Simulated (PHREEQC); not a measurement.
PHREEQC input (ion-association model, wateq4f.dat):

```
SOLUTION 1
  temp 85
  units mol/kgw
  pH 7 charge
  S(6) 0.006158
  Zn 0.00096
  Cl 0.52
  Ca 0.26
  Na 0.0102
END
```

Output (species under 1e-10 mol/kgw left out):

```
Initial solution 1.

-----------------------------Solution composition------------------------------

	Elements           Molality       Moles

	Ca                2.600e-01   2.600e-01
	Cl                5.200e-01   5.200e-01
	Na                1.020e-02   1.020e-02
	S(6)              6.158e-03   6.158e-03
	Zn                9.600e-04   9.600e-04

----------------------------Description of solution----------------------------

                                       pH  =   3.941      Charge balance
                                       pe  =   4.000
                        Activity of water  =   0.987
                 Ionic strength (mol/kgw)  =   7.814e-01
                       Mass of water (kg)  =   1.000e+00
                 Total alkalinity (eq/kg)  =  -1.960e-04
                       Temperature (°C)  =  85.00
                  Electrical balance (eq)  =   5.136e-14
 Percent error, 100*(Cat-|An|)/(Cat+|An|)  =   0.00
                               Iterations  =   8
                                  Total H  = 1.110126e+02
                                  Total O  = 5.553085e+01

----------------------------Distribution of species----------------------------

                                               Log       Log       Log    mole V
   Species          Molality    Activity  Molality  Activity     Gamma  cm³/mol

   H+              1.576e-04   1.146e-04    -3.803    -3.941    -0.138      0.00
   OH-             4.625e-09   2.605e-09    -8.335    -8.584    -0.249     (0)
   H2O             5.551e+01   9.865e-01     1.744    -0.006     0.000     18.60
Ca            2.600e-01
   Ca+2            2.559e-01   5.239e-02    -0.592    -1.281    -0.689     (0)
   CaSO4           4.043e-03   4.840e-03    -2.393    -2.315     0.078     (0)
   CaHSO4+         1.319e-05   9.648e-06    -4.880    -5.016    -0.136     (0)
   CaOH+           1.139e-10   7.483e-11    -9.943   -10.126    -0.183     (0)
Cl            5.200e-01
   Cl-             5.188e-01   3.002e-01    -0.285    -0.523    -0.238     (0)
   ZnCl+           4.923e-04   2.883e-04    -3.308    -3.540    -0.232     (0)
   ZnCl2           9.253e-05   1.108e-04    -4.034    -3.956     0.078     (0)
   ZnCl3-          8.596e-05   5.035e-05    -4.066    -4.298    -0.232     (0)
   ZnCl4-2         7.397e-05   1.125e-05    -4.131    -4.949    -0.818     (0)
   ZnOHCl          2.818e-09   3.374e-09    -8.550    -8.472     0.078     (0)
Na            1.020e-02
   Na+             1.018e-02   6.823e-03    -1.992    -2.166    -0.174     (0)
   NaSO4-          2.136e-05   1.363e-05    -4.670    -4.865    -0.195     (0)
S(6)          6.158e-03
   CaSO4           4.043e-03   4.840e-03    -2.393    -2.315     0.078     (0)
   SO4-2           2.052e-03   2.904e-04    -2.688    -3.537    -0.849     (0)
   HSO4-           2.528e-05   1.532e-05    -4.597    -4.815    -0.218     (0)
   NaSO4-          2.136e-05   1.363e-05    -4.670    -4.865    -0.195     (0)
   CaHSO4+         1.319e-05   9.648e-06    -4.880    -5.016    -0.136     (0)
   ZnSO4           3.295e-06   3.944e-06    -5.482    -5.404     0.078     (0)
   Zn(SO4)2-2      2.212e-08   6.338e-09    -7.655    -8.198    -0.543     (0)
Zn            9.600e-04
   ZnCl+           4.923e-04   2.883e-04    -3.308    -3.540    -0.232     (0)
   Zn+2            2.119e-04   3.944e-05    -3.674    -4.404    -0.730     (0)
   ZnCl2           9.253e-05   1.108e-04    -4.034    -3.956     0.078     (0)
   ZnCl3-          8.596e-05   5.035e-05    -4.066    -4.298    -0.232     (0)
   ZnCl4-2         7.397e-05   1.125e-05    -4.131    -4.949    -0.818     (0)
   ZnSO4           3.295e-06   3.944e-06    -5.482    -5.404     0.078     (0)
   ZnOH+           2.249e-08   1.645e-08    -7.648    -7.784    -0.136     (0)
   Zn(SO4)2-2      2.212e-08   6.338e-09    -7.655    -8.198    -0.543     (0)
   ZnOHCl          2.818e-09   3.374e-09    -8.550    -8.472     0.078     (0)

------------------------------Saturation indices-------------------------------

  Phase               SI** log IAP   log K(358 K,   1 atm)

  Bianchite        -6.19     -7.98   -1.78  ZnSO4:6H2O
  Goslarite        -6.43     -7.98   -1.55  ZnSO4:7H2O
  Gypsum           -0.06     -4.83   -4.77  CaSO4:2H2O
  H2(g)           -15.88    -19.25   -3.37  H2
  H2O(g)           -0.22     -0.01    0.22  H2O
  Halite           -4.38     -2.69    1.69  NaCl
  Mirabilite       -9.15     -7.93    1.22  Na2SO4:10H2O
  O2(g)           -34.67    -37.78   -3.11  O2
  Portlandite     -12.40      6.59   18.99  Ca(OH)2
  Thenardite       -7.62     -7.87   -0.25  Na2SO4
  Zincite(c)       -4.98      3.47    8.46  ZnO
  Zincosite        -8.59     -7.94    0.65  ZnSO4
  Zn(OH)2-a        -8.98      3.47   12.45  Zn(OH)2
  Zn(OH)2-b        -8.28      3.47   11.75  Zn(OH)2
  Zn(OH)2-c        -8.73      3.47   12.20  Zn(OH)2
  Zn(OH)2-e        -8.03      3.47   11.50  Zn(OH)2
  Zn(OH)2-g        -8.24      3.47   11.71  Zn(OH)2
  Zn2(OH)2SO4     -11.98     -4.48    7.50  Zn2(OH)2SO4
  Zn2(OH)3Cl      -12.73      2.47   15.20  Zn2(OH)3Cl
  Zn3O(SO4)2      -23.82    -12.41   11.41  ZnO:2ZnSO4
  Zn4(OH)6SO4     -25.94      2.46   28.40  Zn4(OH)6SO4
  Zn5(OH)8Cl2     -30.09      8.41   38.50  Zn5(OH)8Cl2
  ZnCl2           -10.33     -5.45    4.88  ZnCl2
  ZnMetal         -33.64    -12.40   21.24  Zn
  ZnO(a)           -7.84      3.47   11.31  ZnO
  ZnSO4:H2O        -6.07     -7.95   -1.88  ZnSO4:H2O

**For a gas, SI = log10(fugacity). Fugacity = pressure * phi / 1 atm.
  For ideal gases, phi = 1.
```

This is a speciation only: nothing precipitates in the calculation. Ionic strength above about 0.7 mol/kgw puts this run outside the model's range. Away from 25 °C the constants follow the database's enthalpies or fits; those with neither stay at their 25 °C values. Rows of some solids may be left out of the saturation table. The pe isn't typed and stays at its default of 4, so the indices of metals, sulfur and redox gases mean little. Solids whose constants lack an enthalpy keep their 25 °C log K in the table.
